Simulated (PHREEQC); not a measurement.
Part of a PHREEQC output (ion-association model, phreeqc.dat) (species under 1e-09 mol/kgw left out):

```
Initial solution 1.

-----------------------------Solution composition------------------------------

	Elements           Molality       Moles

	C(4)              1.600e-05   1.600e-05
	Cl                1.800e-04   1.800e-04
	K                 1.800e-04   1.800e-04

----------------------------Description of solution----------------------------

                                       pH  =   5.610      Charge balance
                                       pe  =   4.000
    Specific Conductance (µS/cm,  25°C)  = 27
                        Density (g/cm³)  =   0.99705
                               Volume (L)  =   1.00297
                        Activity of water  =   1.000
                 Ionic strength (mol/kgw)  =   1.825e-04
                       Mass of water (kg)  =   1.000e+00
                 Total alkalinity (eq/kg)  =  -2.752e-16
                       Total CO2 (mol/kg)  =   1.600e-05
                       Temperature (°C)  =  25.00
                  Electrical balance (eq)  =   2.753e-16
 Percent error, 100*(Cat-|An|)/(Cat+|An|)  =   0.00
                               Iterations  =   7
                                  Total H  = 1.110124e+02
                                  Total O  = 5.550625e+01

----------------------------Distribution of species----------------------------

                                               Log       Log       Log    mole V
   Species          Molality    Activity  Molality  Activity     Gamma  cm³/mol

   H+              2.492e-06   2.454e-06    -5.604    -5.610    -0.007      0.00
   OH-             4.189e-09   4.125e-09    -8.378    -8.385    -0.007     -4.13
   H2O             5.551e+01   1.000e+00     1.744    -0.000     0.000     18.07
C(4)          1.600e-05
   CO2             1.351e-05   1.351e-05    -4.869    -4.869     0.000     34.43
   HCO3-           2.487e-06   2.449e-06    -5.604    -5.611    -0.007     24.66
Cl            1.800e-04
   Cl-             1.800e-04   1.772e-04    -3.745    -3.752    -0.007     18.06
K             1.800e-04
   K+              1.800e-04   1.772e-04    -3.745    -3.752    -0.007      8.99

------------------------------Saturation indices-------------------------------

  Phase               SI** log IAP   log K(298 K,   1 atm)

  CO2(g)           -3.40     -4.87   -1.47  CO2
  H2(g)           -19.27    -22.37   -3.10  H2
  H2O(g)           -1.50     -0.00    1.50  H2O
  O2(g)           -44.75    -47.64   -2.89  O2
  Sylvite          -8.40     -7.50    0.90  KCl

**For a gas, SI = log10(fugacity). Fugacity = pressure * phi / 1 atm.
  For ideal gases, phi = 1.
```

Task: What share of the C does its main species hold, and what mean charge does dissolved C carry?

Result: CO2 holds 84 % of the C; over all its species the charge per C is -0.16.

Precipitation was switched off in this run. Rows of some solids may be left out of the saturation table. The pe isn't typed and stays at its default of 4, so the indices of metals, sulfur and redox gases mean little.
